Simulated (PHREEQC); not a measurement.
Copper plating or etch bath

Dissolve 0.097 mol Cu(NO3)2 and 0.21 mol FeCl3 per kg of water at 44 °C. It is in equilibrium with CO2 at log p = -3.4 (atm). Otherwise closed; pH follows from the charge balance.

The numbers come from PHREEQC with the ion-association model, wateq4f.dat.

Problem. Give the saturation index SI = log(IAP/K) of Hematite (Fe2O3), Goethite (FeOOH), Atacamite (Cu2(OH)3Cl), Tenorite (CuO), before anything precipitates. Which could form?

Solution. Hematite +10.72; Goethite +4.31; Atacamite -5.53; Tenorite -5.24. Supersaturated: Hematite, Goethite. (pH 1.81.)

Ionic strength above about 0.7 mol/kgw puts this run outside the model's range. At this temperature some constants are extrapolated from 25 °C, and those without enthalpy data are left unchanged.
